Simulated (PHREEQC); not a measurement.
Make-up at 25 °C: 0.00029 mol H2S, 0.0002 mol NaOH and 0.16 mol FeCl2 per kg of water. Closed to the air; pH follows from the charge balance.

The numbers come from PHREEQC with the ion-association model, wateq4f.dat.

### Question
Give the saturation index SI = log(IAP/K) of FeS(ppt) (FeS), Mackinawite (FeS), before anything precipitates. Which could form?

### Answer
FeS(ppt) +1.98; Mackinawite +2.71. Supersaturated: FeS(ppt), Mackinawite. (pH 5.23.)

A positive SI says that a solid can form, not how fast.
